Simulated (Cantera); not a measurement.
A Cantera script and its output.

```python
import numpy as np
import cantera as ct

gas = ct.Solution("gri30.yaml")
gas.TPX = 625, 16000, {'C2H4': 1, 'O2': 3.12, 'N2': 11.8}
flame = ct.FreeFlame(gas, width=0.14)
flame.set_refine_criteria(ratio=3, slope=0.08, curve=0.16)
flame.transport_model = "mixture-averaged"
flame.solve(loglevel=0, auto=True)
flame.transport_model = "multicomponent"
flame.soret_enabled = True
flame.solve(loglevel=0, refine_grid=True)
z, T = flame.grid, flame.T
thick = (T[-1] - T[0]) / np.gradient(T, z).max()
show = ['C2H4', 'O2', 'O', 'CO2', 'H2O', 'C2H6']
print(f"laminar burning velocity  {flame.velocity[0] * 100:.3f} cm/s")
print(f"burnt temperature         {T[-1]:.1f} K")
print(f"thermal thickness         {thick * 1e3:.4f} mm")
print(f"grid points               {len(z)}")
z0 = z[flame.heat_release_rate.argmax()]
print(f"{'z/mm':>9s}{'T/K':>9s}{'u/(m/s)':>9s}" + "".join(f"{s:>11s}" for s in show))
rows = []
for k in (-3, -2, -1.5, -1, -0.5, -0.25, 0, 0.25, 0.5, 1, 2, 4, 8):
    zz = z0 + k * thick
    rows.append([k * thick, np.interp(zz, z, T), np.interp(zz, z, flame.velocity),
                 *(np.interp(zz, z, flame.X[gas.species_index(s)]) for s in show)])
    print(f"{rows[-1][0] * 1e3:9.3f}{rows[-1][1]:9.1f}{rows[-1][2]:9.3f}" + "".join(f"{x:11.3e}" for x in rows[-1][3:]))
```

Result:

```
laminar burning velocity  316.223 cm/s
burnt temperature         2396.7 K
thermal thickness         1.3972 mm
grid points               175
     z/mm      T/K  u/(m/s)       C2H4         O2          O        CO2        H2O       C2H6
   -4.192    625.0    3.163  6.281e-02  1.960e-01  1.708e-12  1.135e-09  6.030e-07  1.981e-10
   -2.794    625.1    3.164  6.279e-02  1.959e-01  2.331e-10  4.014e-08  1.082e-05  7.682e-09
   -2.096    625.5    3.168  6.274e-02  1.957e-01  5.481e-09  4.833e-07  7.316e-05  9.882e-08
   -1.397    633.4    3.215  6.246e-02  1.948e-01  2.433e-07  1.458e-05  8.596e-04  3.202e-06
   -0.699    846.5    4.356  5.425e-02  1.769e-01  2.633e-05  1.273e-03  1.616e-02  1.614e-04
   -0.349   1235.0    6.484  3.368e-02  1.396e-01  3.180e-04  5.739e-03  4.300e-02  1.385e-04
    0.000   1638.8    8.786  9.669e-03  9.503e-02  1.731e-03  1.406e-02  7.177e-02  1.782e-05
    0.349   1855.5   10.049  9.598e-04  6.487e-02  5.322e-03  2.434e-02  8.865e-02  3.328e-07
    0.699   1910.7   10.361  3.806e-05  5.069e-02  9.243e-03  3.443e-02  9.421e-02  1.376e-09
    1.397   1934.3   10.455  3.107e-08  4.125e-02  1.212e-02  4.961e-02  9.331e-02  2.929e-14
    2.794   1957.7   10.534  1.456e-12  3.654e-02  1.293e-02  6.276e-02  8.956e-02  4.547e-17
    5.589   1983.7   10.644  2.407e-17  3.466e-02  1.271e-02  6.794e-02  8.892e-02  3.254e-18
   11.178   2021.7   10.816 -6.243e-18  3.371e-02  1.183e-02  6.957e-02  9.063e-02 -1.277e-18
```

Model: GRI-Mech 3.0 (53 species, 325 reactions), integrated in Cantera. GRI-Mech 3.0 was tuned for natural gas; its chemistry of ethylene as a main component is partial and can be far from experiment. Burning velocities carry a grid error of a few per cent, more on coarse grids.
